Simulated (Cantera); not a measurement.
Source: NASA polynomial tables (part measured, part estimated), evaluated in Cantera. Values are per mole of reaction as written; species without (g) are pure solids or liquids, kept so even where they would boil at 1 bar. TiO: taken at fixed stoichiometry.

Task: Between 300 and 1523 K, where is each reaction favourable under standard conditions?
- Ti2O3 + N(g) → NO(g) + 2 TiO
- N2O(g) + 2 TiO → N2(g) + Ti2O3

Result: 
- Ti2O3 + N(g) → NO(g) + 2 TiO: ΔG° is 39 kJ at 300 K and 3 kJ at 1523 K; it stays positive (K < 1). ΔH° is 43 kJ and ΔS° 27 J/K at 1523 K.
- N2O(g) + 2 TiO → N2(g) + Ti2O3: ΔG° is -511 kJ at 300 K and -502 kJ at 1523 K; it stays negative (K > 1). ΔH° is -516 kJ and ΔS° -9 J/K at 1523 K.
